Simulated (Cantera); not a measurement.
What does this Cantera script print?

```python
import numpy as np
import cantera as ct

gas = ct.Solution("gri30.yaml")
gas.TP = 300, 89000
flame = ct.CounterflowDiffusionFlame(gas, width=0.02)
flame.fuel_inlet.X, flame.fuel_inlet.T = {'C2H6': 1}, 525
flame.oxidizer_inlet.X, flame.oxidizer_inlet.T = {'O2': 0.21, 'N2': 0.79}, 700
flame.set_refine_criteria(ratio=3, slope=0.12, curve=0.24, prune=0.03)
show = ['OH', 'H', 'NO', 'CO', 'C2H2']

rows = []
print(f"{'mdot':>8s}{'a_max':>10s}{'a_mean':>10s}{'Tmax/K':>9s}" + "".join(f"{s:>11s}" for s in show) + "   (peak mole fractions)")
for i, mdot in enumerate([0.22, 0.32, 0.45, 0.63, 0.9, 1.3, 1.8, 2.6, 3.6, 5.2]):  # kg/m2/s on the oxidiser side
    flame.oxidizer_inlet.mdot, flame.fuel_inlet.mdot = mdot, 1.3 * mdot
    flame.solve(loglevel=0, auto=(i == 0))
    if flame.T.max() < max(525, 700) + 100:
        print(f"{mdot:8.3g}  no burning solution found from the previous one")
        break
    dT = np.abs(np.gradient(flame.T, flame.grid))
    rows.append([flame.strain_rate("max"), flame.strain_rate("mean"), flame.T.max(),
                 *(flame.X[gas.species_index(s)].max() for s in show), max(dT[0], dT[-1]) / dT.max()])
    print(f"{mdot:8.3g}{rows[-1][0]:10.1f}{rows[-1][1]:10.1f}{rows[-1][2]:9.1f}" + "".join(f"{x:11.3e}" for x in rows[-1][3:-1]))
```

Output:

```
    mdot     a_max    a_mean   Tmax/K         OH          H         NO         CO       C2H2   (peak mole fractions)
    0.22     272.5      48.3   2175.7  1.016e-02  6.060e-03  3.462e-04  7.446e-02  4.660e-02
    0.32     384.8      70.2   2152.1  1.010e-02  6.489e-03  3.176e-04  7.366e-02  4.466e-02
    0.45     526.6      98.7   2131.2  1.001e-02  6.873e-03  2.911e-04  7.295e-02  4.278e-02
    0.63     717.3     138.2   2111.8  9.888e-03  7.250e-03  2.640e-04  7.249e-02  4.092e-02
     0.9     993.8     197.4   2090.6  9.696e-03  7.606e-03  2.329e-04  7.216e-02  3.879e-02
     1.3    1389.0     285.2   2065.5  9.373e-03  7.880e-03  1.968e-04  7.197e-02  3.618e-02
     1.8    1865.6     394.8   2040.0  8.975e-03  8.016e-03  1.625e-04  7.222e-02  3.345e-02
     2.6    2602.8     570.3   2005.5  8.359e-03  7.998e-03  1.221e-04  7.303e-02  2.963e-02
     3.6    3494.9     789.7   1970.4  7.674e-03  7.778e-03  8.714e-05  7.442e-02  2.568e-02
     5.2    4860.5    1140.6   1915.8  6.564e-03  7.065e-03  4.869e-05  7.657e-02  1.992e-02
```

Computed with Cantera and GRI-Mech 3.0 (53 species, 325 reactions). GRI-Mech 3.0 has no aromatics or soot, which form on the fuel side of real flames. The maximum strain rate includes the flame's own expansion and is several times the mean.
